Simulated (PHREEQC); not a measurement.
Solution (25 °C): 0.0012 mol/kgw KH2PO4, 0.0027 mol/kgw HF and 1.5e-05 mol/kgw H4SiO4. Closed to the air; pH follows from the charge balance.

Equilibrium calculation in PHREEQC: ion-association model, phreeqc.dat.

Give the saturation index SI = log(IAP/K) of Quartz (SiO2), Chalcedony (SiO2), before anything precipitates. Which could form?

Quartz -1.34; Chalcedony -1.77. All of them are undersaturated. (pH 3.02.)

SiF6-2 is the database's only silicon fluoride.

A positive SI says that a solid can form, not how fast.
